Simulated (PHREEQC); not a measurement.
PHREEQC input (ion-association model, wateq4f.dat):

```
SOLUTION_SPECIES
  PO4-3 + 3H+ = H3PO4  # constants of phreeqc.dat
    -log_k 21.721
    -delta_h -10.1 kJ
SOLUTION 1
  temp 90
  units mol/kgw
  pH 7 charge
  P 0.061
  K 0.061
  S(6) 0.00154
END
```

Output (species under 1e-08 mol/kgw left out):

```
Initial solution 1.

-----------------------------Solution composition------------------------------

	Elements           Molality       Moles

	K                 6.100e-02   6.100e-02
	P                 6.100e-02   6.100e-02
	S(6)              1.540e-03   1.540e-03

----------------------------Description of solution----------------------------

                                       pH  =   3.656      Charge balance
                                       pe  =   4.000
                        Activity of water  =   0.998
                 Ionic strength (mol/kgw)  =   6.193e-02
                       Mass of water (kg)  =   1.000e+00
                 Total alkalinity (eq/kg)  =  -3.080e-03
                       Temperature (°C)  =  90.00
                  Electrical balance (eq)  =  -1.440e-16
 Percent error, 100*(Cat-|An|)/(Cat+|An|)  =  -0.00
                               Iterations  =  11
                                  Total H  = 1.111375e+02
                                  Total O  = 5.575638e+01

----------------------------Distribution of species----------------------------

                                               Log       Log       Log    mole V
   Species          Molality    Activity  Molality  Activity     Gamma  cm³/mol

   H+              2.672e-04   2.209e-04    -3.573    -3.656    -0.083      0.00
   H2O             5.551e+01   9.979e-01     1.744    -0.001     0.000     18.66
K             6.100e-02
   K+              6.057e-02   4.687e-02    -1.218    -1.329    -0.111     (0)
   KSO4-           4.282e-04   3.402e-04    -3.368    -3.468    -0.100     (0)
   KHPO4-          2.014e-06   1.600e-06    -5.696    -5.796    -0.100     (0)
P             6.100e-02
   H2PO4-          5.815e-02   4.620e-02    -1.235    -1.335    -0.100     (0)
   H3PO4           2.799e-03   2.839e-03    -2.553    -2.547     0.006     (0)
   HPO4-2          4.494e-05   1.751e-05    -4.347    -4.757    -0.409     (0)
   KHPO4-          2.014e-06   1.600e-06    -5.696    -5.796    -0.100     (0)
S(6)          1.540e-03
   SO4-2           1.051e-03   4.072e-04    -2.979    -3.390    -0.412     (0)
   KSO4-           4.282e-04   3.402e-04    -3.368    -3.468    -0.100     (0)
   HSO4-           6.105e-05   4.789e-05    -4.214    -4.320    -0.105     (0)

------------------------------Saturation indices-------------------------------

  Phase               SI** log IAP   log K(363 K,   1 atm)

  H2(g)           -15.31    -18.69   -3.38  H2
  H2O(g)           -0.13     -0.00    0.13  H2O
  O2(g)           -34.66    -37.77   -3.11  O2

**For a gas, SI = log10(fugacity). Fugacity = pressure * phi / 1 atm.
  For ideal gases, phi = 1.
```

No solid was allowed to form. H3PO4, which wateq4f.dat lacks, is added to it with the constant of phreeqc.dat. At this temperature some constants are extrapolated from 25 °C, and those without enthalpy data are left unchanged. Rows of some solids may be left out of the saturation table. The pe isn't typed and stays at its default of 4, so the indices of metals, sulfur and redox gases mean little. Solids whose constants lack an enthalpy keep their 25 °C log K in the table.
